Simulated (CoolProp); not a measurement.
A single-stage vapour-compression cycle with CHF3 (R23): evaporating at 208.15 K (dew point), condensing at 260.15 K (bubble point), superheat 10 K, subcooling 2 K, compressor efficiency 0.65, no pressure losses. Each further row changes one setting.

Values from CoolProp's reference Helmholtz-energy equation of state, Penoncello 2003.

| case | cooling COP | pressure ratio | discharge temperature (K) | refrigerating effect (kJ/kg) | volumetric capacity (kJ/m³) |
|---|---|---|---|---|---|
| as stated | 1.91 | 6.98 | 347.3 | 163 | 1660 |
| evaporating temperature 213.15 K | 2.21 | 5.54 | 337.1 | 165 | 2090 |
| condensing temperature 255.15 K | 2.19 | 6.00 | 336.6 | 171 | 1730 |
| subcooling 7 K | 2.00 | 6.98 | 347.3 | 171 | 1730 |
| superheat 20 K | 1.88 | 6.98 | 360.9 | 170 | 1640 |
| compressor efficiency 0.55 | 1.61 | 6.98 | 364.8 | 163 | 1660 |
